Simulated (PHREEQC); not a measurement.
Solution (85 °C and 10 atm): 0.00098 mol BaCl2 and 0.00084 mol Na2SO4 per kg of water. Closed to the air; pH follows from the charge balance.

Model: ion-association model, phreeqc.dat, run in PHREEQC.

No solid was allowed to form.

Task: Order these S species by the share of S that they hold, largest first: SO4-2, NaSO4-, BaSO4.

Result: SO4-2 (82 %), BaSO4 (17 %), NaSO4- (0.68 %)

The ionic strength is 0.00486 mol/kgw. Saturation is exceeded, for instance for Barite; the values hold only as long as no solid forms. Constants without temperature data keep their 25 °C values here.
